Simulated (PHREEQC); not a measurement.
PHREEQC input (Pitzer model, pitzer.dat):

```
SOLUTION 1
  temp 20
  units mol/kgw
  pH 7 charge
  C(4) 0.13
  K 0.13
  Na 0.064
  Cl 0.05
END
```

Output (species under 1e-08 mol/kgw left out):

```
Initial solution 1.

-----------------------------Solution composition------------------------------

	Elements           Molality       Moles

	C(4)              1.300e-01   1.300e-01
	Cl                5.000e-02   5.000e-02
	K                 1.300e-01   1.300e-01
	Na                6.400e-02   6.400e-02

----------------------------Description of solution----------------------------

                                       pH  =   8.991      Charge balance
                                       pe  =   4.000
    Specific Conductance (µS/cm,  20°C)  = 16297
                        Density (g/cm³)  =   1.00948
                               Volume (L)  =   1.00670
                        Activity of water  =   0.994
                 Ionic strength (mol/kgw)  =   2.082e-01
                       Mass of water (kg)  =   1.000e+00
                 Total alkalinity (eq/kg)  =   1.440e-01
                       Total CO2 (mol/kg)  =   1.300e-01
                       Temperature (°C)  =  20.00
                  Electrical balance (eq)  =  -1.490e-15
 Percent error, 100*(Cat-|An|)/(Cat+|An|)  =  -0.00
                               Iterations  =  11
                         Gamma iterations  =   3
                      Osmotic coefficient  =   0.89837
                         Density of water  =   0.99820
                                  Total H  = 1.111280e+02
                                  Total O  = 5.589602e+01

----------------------------Distribution of species----------------------------

                                                    MacInnes  MacInnes
                                MacInnes       Log       Log       Log    mole V
   Species          Molality    Activity  Molality  Activity     Gamma  cm³/mol

   OH-             9.054e-06   6.662e-06    -5.043    -5.176    -0.133     -3.72
   H2O             5.551e+01   9.940e-01     1.744    -0.003     0.000     18.05
C(4)          1.300e-01
   HCO3-           1.156e-01   8.548e-02    -0.937    -1.068    -0.131     25.09
   CO3-2           1.419e-02   3.441e-03    -1.848    -2.463    -0.615     -2.66
   CO2             2.018e-04   2.066e-04    -3.695    -3.685     0.010     34.19
Cl            5.000e-02
   Cl-             5.000e-02   3.571e-02    -1.301    -1.447    -0.146     18.28
K             1.300e-01
   K+              1.300e-01   9.078e-02    -0.886    -1.042    -0.156      9.17
Na            6.400e-02
   Na+             6.400e-02   4.874e-02    -1.194    -1.312    -0.118     -1.19

------------------------------Saturation indices-------------------------------

  Phase               SI** log IAP   log K(293 K,   1 atm)

  CO2(g)           -2.28     -3.68   -1.41  CO2
  H2O(g)           -1.64     -0.00    1.63  H2O
  Halite           -4.33     -2.76    1.57  NaCl
  Kalicinite       -2.56    -12.50   -9.94  KHCO3
  Nahcolite        -2.02    -12.77  -10.74  NaHCO3
  Natron           -4.29     -5.11   -0.82  Na2CO3:10H2O
  Sylvite          -3.33     -2.49    0.84  KCl
  Trona            -6.48    -17.86  -11.38  Na3H(CO3)2:2H2O

**For a gas, SI = log10(fugacity). Fugacity = pressure * phi / 1 atm.
  For ideal gases, phi = 1.
```

Precipitation was switched off in this run. Complexes and solids missing from the database can't appear. Rows of some solids may be left out of the saturation table. The pe isn't typed and stays at its default of 4, so the indices of metals, sulfur and redox gases mean little.
